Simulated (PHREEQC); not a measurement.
0.75 mol of Pyrite (FeS2) reacts with 1 kg of water holding 0.00043 mol KCl at 25 °C by the database's rate law, with log area 1.4 (m² per mol), exponents 0.67, 0.5 (O2) and -0.11 (H+). Oxygen is held at 0.21 atm. The system is closed to CO2. Solids allowed: Hematite, Sylvite, Jarosite-K. Others were left out.

The numbers come from PHREEQC with the ion-association model, phreeqc.dat.

| time (s) | pH | dissolved Fe (mol/kgw) | dissolved S (mol/kgw) | Hematite (mol) |
|---|---|---|---|---|
| 5000000 | 1.45 | 3.73e-5 | 0.0307 | 0.00765 |
| 1.00e7 | 1.23 | 0.000254 | 0.0573 | 0.0142 |
| 2.00e7 | 1.00 | 0.00171 | 0.106 | 0.0257 |
| 2.50e7 | (withheld) | 0.00310 | 0.130 | 0.0308 |
| 3.00e7 | (withheld) | 0.00497 | 0.152 | 0.0354 |
| 4.00e7 | (withheld) | (withheld) | 0.195 | 0.0437 |
| 4.50e7 | 0.77 | 0.0132 | 0.216 | 0.0473 |
| 5.50e7 | 0.73 | 0.0205 | 0.257 | (withheld) |
| 6.00e7 | 0.71 | 0.0246 | 0.277 | 0.0566 |
| 6.50e7 | 0.69 | 0.0288 | 0.296 | 0.0594 |
| 7.50e7 | 0.67 | 0.0378 | 0.334 | 0.0643 |
| 8.00e7 | 0.65 | 0.0425 | 0.353 | 0.0665 |

Q: What belongs in the gaps?

A: 
- 2.50e7, pH: 0.93
- 3.00e7, pH: 0.88
- 4.00e7, pH: 0.80
- 4.00e7, dissolved Fe (mol/kgw): 0.0101
- 5.50e7, Hematite (mol): 0.0538

Species that the database lacks are ignored.
